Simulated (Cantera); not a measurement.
A perfectly stirred reactor is fed with C2H6 : O2 : N2 = 1 : 4.43 : 16.7 (molar parts), equivalence ratio 0.79, at 3.90 bar; it is adiabatic with a 450 K inlet, and is followed from long to short residence time, starting on the burning branch (τ in s: 0.1, 0.047, 0.022, 0.01, 0.0048, 0.0022, 0.001, 0.00048, 0.00022, 0.0001, 4.8e-05, 2.2e-05).

Computed with Cantera and GRI-Mech 3.0 (53 species, 325 reactions).

x: mole fraction; the columns are a selection and need not sum to one.

```tsv
τ (s)	T (K)	x C2H6	x O2	x NO2	x CH3	x C2H4	x H	x OH
0.10	2130	1.37e-7	0.0405	1.29e-6	3.64e-7	4.20e-7	[?]	0.00212
0.047	2129	2.83e-7	0.0408	8.22e-7	7.11e-7	8.62e-7	[?]	0.00223
0.022	2126	5.76e-7	0.0410	5.41e-7	1.31e-6	1.73e-6	[?]	0.00241
0.010	2120	1.17e-6	0.0413	3.78e-7	2.27e-6	3.42e-6	[?]	0.00273
0.0048	2110	2.20e-6	0.0416	2.85e-7	3.56e-6	6.11e-6	[?]	0.00317
0.0022	2094	4.18e-6	0.0422	2.10e-7	5.62e-6	1.06e-5	[?]	0.00377
0.0010	2070	7.89e-6	0.0432	1.48e-7	9.29e-6	1.73e-5	[?]	0.00446
0.00048	2038	1.43e-5	0.0445	1.03e-7	1.58e-5	2.58e-5	[?]	0.00508
0.00022	1995	2.74e-5	0.0466	6.96e-8	2.97e-5	3.83e-5	[?]	0.00561
0.00010	1935	5.65e-5	0.0499	4.58e-8	6.04e-5	5.89e-5	[?]	0.00579
4.8e-5	1855	0.000132	0.0557	2.78e-8	0.000134	0.000107	[?]	0.00519
2.2e-5	450	0.0452	0.200	<1e-12	<1e-12	<1e-12	<1e-12	<1e-12
```

Task: Complete the blanks.

Result: 
- 0.10, x H: 3.53e-5
- 0.047, x H: 4.15e-5
- 0.022, x H: 5.45e-5
- 0.010, x H: 8.32e-5
- 0.0048, x H: 0.000137
- 0.0022, x H: 0.000249
- 0.0010, x H: 0.000456
- 0.00048, x H: 0.000774
- 0.00022, x H: 0.00127
- 0.00010, x H: 0.00191
- 4.8e-5, x H: 0.00234
